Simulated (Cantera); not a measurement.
An isothermal, constant-pressure homogeneous reactor starts with CH4 : H2O = 1 : 0.92 (molar parts), at 1300 K and 3750 Torr. Integrator tolerance rtol = 1e-08.

Computed with Cantera and GRI-Mech 3.0 (53 species, 325 reactions).

What does this change do: H2O 0.92 to 4 parts?


```
quantity                                            before                                    after
-----------------  ---------------------------------------  ---------------------------------------
x(CH4) at 20.0 s      0.365 (gas-phase equilibrium 0.0283)    0.135 (gas-phase equilibrium 4.73e-5)
x(H2O) at 20.0 s     0.432 (gas-phase equilibrium 0.00566)      0.746 (gas-phase equilibrium 0.384)
x(H2) at 20.0 s        0.144 (gas-phase equilibrium 0.725)     0.0869 (gas-phase equilibrium 0.473)
x(H2O2) at 20.0 s    <1e-12 (gas-phase equilibrium <1e-12)    <1e-12 (gas-phase equilibrium <1e-12)
x(CH2O) at 20.0 s  3.66e-7 (gas-phase equilibrium 4.08e-7)  7.65e-7 (gas-phase equilibrium 1.09e-7)
x(H) at 20.0 s     1.89e-7 (gas-phase equilibrium 4.24e-7)  1.46e-7 (gas-phase equilibrium 3.43e-7)
x(O2) at 20.0 s      <1e-12 (gas-phase equilibrium <1e-12)    <1e-12 (gas-phase equilibrium <1e-12)
```

What does this change do: H2O 0.92 to 7.4 parts?


```
quantity                                            before                                    after
-----------------  ---------------------------------------  ---------------------------------------
x(CH4) at 20.0 s      0.365 (gas-phase equilibrium 0.0283)   0.0785 (gas-phase equilibrium 5.70e-6)
x(H2O) at 20.0 s     0.432 (gas-phase equilibrium 0.00566)      0.835 (gas-phase equilibrium 0.568)
x(H2) at 20.0 s        0.144 (gas-phase equilibrium 0.725)     0.0646 (gas-phase equilibrium 0.336)
x(H2O2) at 20.0 s    <1e-12 (gas-phase equilibrium <1e-12)    <1e-12 (gas-phase equilibrium <1e-12)
x(CH2O) at 20.0 s  3.66e-7 (gas-phase equilibrium 4.08e-7)  8.66e-7 (gas-phase equilibrium 3.86e-8)
x(H) at 20.0 s     1.89e-7 (gas-phase equilibrium 4.24e-7)  1.22e-7 (gas-phase equilibrium 2.89e-7)
x(O2) at 20.0 s      <1e-12 (gas-phase equilibrium <1e-12)    <1e-12 (gas-phase equilibrium <1e-12)
```

What does this change do: H2O 0.92 to 4.4 parts?


```tsv
quantity	before	after
x(CH4) at 20.0 s	0.365 (gas-phase equilibrium 0.0283)	0.125 (gas-phase equilibrium 3.46e-5)
x(H2O) at 20.0 s	0.432 (gas-phase equilibrium 0.00566)	0.762 (gas-phase equilibrium 0.413)
x(H2) at 20.0 s	0.144 (gas-phase equilibrium 0.725)	0.0833 (gas-phase equilibrium 0.452)
x(H2O2) at 20.0 s	<1e-12 (gas-phase equilibrium <1e-12)	<1e-12 (gas-phase equilibrium <1e-12)
x(CH2O) at 20.0 s	3.66e-7 (gas-phase equilibrium 4.08e-7)	7.85e-7 (gas-phase equilibrium 9.41e-8)
x(H) at 20.0 s	1.89e-7 (gas-phase equilibrium 4.24e-7)	1.42e-7 (gas-phase equilibrium 3.35e-7)
x(O2) at 20.0 s	<1e-12 (gas-phase equilibrium <1e-12)	<1e-12 (gas-phase equilibrium <1e-12)
```
